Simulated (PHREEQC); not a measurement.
PHREEQC input (ion-association model, wateq4f.dat):

```
SOLUTION 1
  temp 25
  units mol/kgw
  pH 7 charge
  S(6) 0.033
  Cu(2) 0.02
  Cl 0.13
  Na 0.026
END
```

Output (species under 1e-10 mol/kgw left out):

```
Initial solution 1.

-----------------------------Solution composition------------------------------

	Elements           Molality       Moles

	Cl                1.300e-01   1.300e-01
	Cu(2)             2.000e-02   2.000e-02
	Na                2.600e-02   2.600e-02
	S(6)              3.300e-02   3.300e-02

----------------------------Description of solution----------------------------

                                       pH  =   1.070      Charge balance
                                       pe  =   4.000
                        Activity of water  =   0.995
                 Ionic strength (mol/kgw)  =   1.888e-01
                       Mass of water (kg)  =   1.000e+00
                 Total alkalinity (eq/kg)  =  -1.300e-01
                       Temperature (°C)  =  25.00
                  Electrical balance (eq)  =  -1.180e-16
 Percent error, 100*(Cat-|An|)/(Cat+|An|)  =  -0.00
                               Iterations  =   9
                                  Total H  = 1.111424e+02
                                  Total O  = 5.563822e+01

----------------------------Distribution of species----------------------------

                                               Log       Log       Log    mole V
   Species          Molality    Activity  Molality  Activity     Gamma  cm³/mol

   H+              1.064e-01   8.512e-02    -0.973    -1.070    -0.097      0.00
   H2O             5.551e+01   9.947e-01     1.744    -0.002     0.000     18.07
Cl            1.300e-01
   Cl-             1.281e-01   9.172e-02    -0.893    -1.038    -0.145     (0)
   CuCl+           1.815e-03   1.312e-03    -2.741    -2.882    -0.141     (0)
   CuCl2           6.186e-05   6.461e-05    -4.209    -4.190     0.019     (0)
   CuCl3-          2.909e-08   2.102e-08    -7.536    -7.677    -0.141     (0)
Cu(2)         2.000e-02
   Cu+2            1.595e-02   5.313e-03    -1.797    -2.275    -0.478     (0)
   CuSO4           2.168e-03   2.265e-03    -2.664    -2.645     0.019     (0)
   CuCl+           1.815e-03   1.312e-03    -2.741    -2.882    -0.141     (0)
   CuCl2           6.186e-05   6.461e-05    -4.209    -4.190     0.019     (0)
   CuCl3-          2.909e-08   2.102e-08    -7.536    -7.677    -0.141     (0)
   CuOH+           8.592e-10   6.209e-10    -9.066    -9.207    -0.141     (0)
Na            2.600e-02
   Na+             2.573e-02   1.921e-02    -1.590    -1.716    -0.127     (0)
   NaSO4-          2.681e-04   2.010e-04    -3.572    -3.697    -0.125     (0)
S(6)          3.300e-02
   HSO4-           2.357e-02   1.728e-02    -1.628    -1.763    -0.135     (0)
   SO4-2           6.990e-03   2.088e-03    -2.155    -2.680    -0.525     (0)
   CuSO4           2.168e-03   2.265e-03    -2.664    -2.645     0.019     (0)
   NaSO4-          2.681e-04   2.010e-04    -3.572    -3.697    -0.125     (0)

------------------------------Saturation indices-------------------------------

  Phase               SI** log IAP   log K(298 K,   1 atm)

  Antlerite       -13.52     -5.23    8.29  Cu3(OH)4SO4
  Atacamite        -9.72     -2.38    7.34  Cu2(OH)3Cl
  Brochantite     -20.71     -5.37   15.34  Cu4(OH)6SO4
  Chalcanthite     -2.33     -4.97   -2.64  CuSO4:5H2O
  Cu(OH)2          -8.78     -0.14    8.64  Cu(OH)2
  CuOCuSO4        -16.62     -5.09   11.53  CuO:CuSO4
  CuSO4            -7.96     -4.95    3.01  CuSO4
  H2(g)           -10.14    -13.29   -3.15  H2
  H2O(g)           -1.51     -0.00    1.51  H2O
  Halite           -4.34     -2.75    1.58  NaCl
  Langite         -22.17     -5.38   16.79  Cu4(OH)6SO4:H2O
  Melanothallite   -8.08     -4.35    3.73  CuCl2
  Mirabilite       -5.02     -6.14   -1.11  Na2SO4:10H2O
  O2(g)           -62.91    -65.80   -2.89  O2
  Tenorite         -7.76     -0.14    7.62  CuO
  Thenardite       -5.93     -6.11   -0.18  Na2SO4

**For a gas, SI = log10(fugacity). Fugacity = pressure * phi / 1 atm.
  For ideal gases, phi = 1.
```

Precipitation was switched off in this run. Rows of some solids may be left out of the saturation table. The pe isn't typed and stays at its default of 4, so the indices of metals, sulfur and redox gases mean little.
